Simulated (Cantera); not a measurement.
**Reactions in the system Cr-N-O**

Cantera with NASA thermochemical tables; ideal gases at 1 bar, condensed phases pure. Values are per mole of reaction as written; species without (g) are pure solids or liquids, kept so even where they would boil at 1 bar.

N2O(g) + Cr2O3 ⇌ 2 O2(g) + 2 CrN

| T (K) | ΔH° (kJ) | ΔS° (J/K) | ΔG° (kJ) | log10 K |
|---|---|---|---|---|
| 723 | 818.3 | 184.3 | 685.1 | -49.50 |
| 773 | 818.0 | 183.9 | 675.9 | -45.67 |
| 823 | 817.7 | 183.5 | 666.7 | -42.31 |
| 873 | 817.4 | 183.1 | 657.5 | -39.34 |
| 923 | 817.1 | 182.8 | 648.4 | -36.69 |
| 973 | 816.8 | 182.5 | 639.3 | -34.32 |
| 1023 | 816.5 | 182.1 | 630.2 | -32.18 |
| 1073 | 816.2 | 181.8 | 621.1 | -30.23 |
| 1123 | 815.8 | 181.5 | 612.0 | -28.46 |
| 1173 | 815.5 | 181.3 | 602.9 | -26.85 |
| 1223 | 815.2 | 181.0 | 593.8 | -25.36 |

8 CrO3(g) + 3 Cr2N ⇌ 7 Cr2O3 + 3 NO(g)

| T (K) | ΔH° (kJ) | ΔS° (J/K) | ΔG° (kJ) | log10 K |
|---|---|---|---|---|
| 723 | -4891.5 | -996.7 | -4170.9 | 301.33 |
| 773 | -4886.2 | -989.6 | -4121.3 | 278.49 |
| 823 | -4881.1 | -983.1 | -4071.9 | 258.44 |
| 873 | -4876.1 | -977.3 | -4022.9 | 240.70 |
| 923 | -4871.5 | -972.1 | -3974.2 | 224.91 |
| 973 | -4867.0 | -967.4 | -3925.7 | 210.75 |
| 1023 | -4862.5 | -962.9 | -3877.5 | 197.98 |
| 1073 | -4858.1 | -958.7 | -3829.4 | 186.42 |
| 1123 | -4853.9 | -954.8 | -3781.6 | 175.89 |
| 1173 | -4849.7 | -951.2 | -3733.9 | 166.27 |
| 1223 | -4845.6 | -947.8 | -3686.5 | 157.45 |

4 CrN + 2 Cr2O3 ⇌ 3 O2(g) + 4 Cr2N

| T (K) | ΔH° (kJ) | ΔS° (J/K) | ΔG° (kJ) | log10 K |
|---|---|---|---|---|
| 723 | 2221.7 | 530.2 | 1838.3 | -132.81 |
| 773 | 2220.7 | 528.9 | 1811.8 | -122.43 |
| 823 | 2219.9 | 527.9 | 1785.4 | -113.32 |
| 873 | 2219.3 | 527.3 | 1759.0 | -105.25 |
| 923 | 2219.0 | 526.9 | 1732.7 | -98.06 |
| 973 | 2218.9 | 526.8 | 1706.4 | -91.60 |
| 1023 | 2218.9 | 526.8 | 1680.0 | -85.78 |
| 1073 | 2219.1 | 526.9 | 1653.7 | -80.50 |
| 1123 | 2219.5 | 527.3 | 1627.3 | -75.69 |
| 1173 | 2220.0 | 527.8 | 1601.0 | -71.29 |
| 1223 | 2220.8 | 528.4 | 1574.5 | -67.25 |

N2(g) + 2 Cr2O3 ⇌ 2 CrO3(g) + 2 CrN

```csv
T (K),ΔH° (kJ),ΔS° (J/K),ΔG° (kJ),log10 K
723,1437.4,227.9,1272.7,-91.94
773,1436.2,226.2,1261.3,-85.23
823,1435.0,224.7,1250.0,-79.34
873,1433.8,223.4,1238.8,-74.12
923,1432.7,222.1,1227.7,-69.48
973,1431.5,220.9,1216.6,-65.31
1023,1430.4,219.8,1205.6,-61.56
1073,1429.2,218.6,1194.6,-58.15
1123,1428.1,217.6,1183.7,-55.06
1173,1426.9,216.6,1172.9,-52.23
1223,1425.7,215.6,1162.1,-49.63
```
